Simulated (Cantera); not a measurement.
# Stirred combustor or abatement burner

A perfectly stirred reactor is fed with C2H4 : O2 : N2 = 1 : 5.77 : 21.7 (molar parts), at 510000 Pa; it is adiabatic with a 350 K inlet, and is followed from long to short residence time, starting on the burning branch (τ in s: 0.035, 0.017, 0.0077, 0.0036, 0.0017, 0.00078, 0.00037, 0.00017, 7.9e-05, 3.7e-05, 1.7e-05, 8.1e-06).

Cantera simulation using GRI-Mech 3.0 (53 species, 325 reactions); the numbers are that mechanism's predictions, not measurements. GRI-Mech 3.0 was tuned for natural gas; its chemistry of ethylene as a main component is partial and can be far from experiment.

```csv
τ (s),T (K),x C2H4,x O2,x CO2,x NO2,x NO
0.035,1681,1.01e-5,0.0974,0.0698,9.17e-8,7.93e-6
0.017,1679,1.59e-5,0.0975,0.0696,1.02e-7,7.97e-6
0.0077,1674,2.59e-5,0.0977,0.0691,1.04e-7,7.64e-6
0.0036,1667,4.11e-5,0.0980,0.0683,9.25e-8,6.73e-6
0.0017,1655,6.50e-5,0.0985,0.0670,7.17e-8,5.39e-6
0.00078,1634,0.000108,0.0996,0.0646,4.90e-8,3.87e-6
0.00037,1598,0.000188,0.102,0.0604,3.10e-8,2.49e-6
0.00017,1495,0.000555,0.108,0.0480,1.28e-8,6.88e-7
7.9e-5,350,0.0351,0.203,<1e-12,<1e-12,<1e-12
3.7e-5,350,0.0351,0.203,<1e-12,<1e-12,<1e-12
1.7e-5,350,0.0351,0.203,<1e-12,<1e-12,<1e-12
8.1e-6,350,0.0351,0.203,<1e-12,<1e-12,<1e-12
```
x: mole fraction; the columns are a selection and need not sum to one.
